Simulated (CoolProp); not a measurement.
A simple Rankine cycle with CF3OCH3 (HFE-143m): condensing at 324.15 K, boiler at 2.91 MPa, turbine inlet 419 K, turbine efficiency 0.7, pump efficiency 0.7, no recuperator. Each further row changes one setting.

Values from CoolProp's reference Helmholtz-energy equation of state, Akasaka 2012.

```
case                             thermal efficiency (%)  net work (kJ/kg)  heat in (kJ/kg)  turbine exit temperature (K)  volume ratio over the turbine
-------------------------------  ----------------------  ----------------  ---------------  ----------------------------  -----------------------------
as stated                                           6.3              15.3              243                         387.2                           2.68
condensing temperature 316.15 K                     7.5              19.0                …                             …                           3.29
boiler pressure 2.04 MPa                            4.2              10.6              254                         401.1                           1.80
turbine efficiency 0.6                              5.3              12.8              243                             …                           2.70
```

Problem. Complete the blanks.

Solution. 
- condensing temperature 316.15 K, heat in (kJ/kg): 255
- condensing temperature 316.15 K, turbine exit temperature (K): 381.5
- turbine efficiency 0.6, turbine exit temperature (K): 389.4
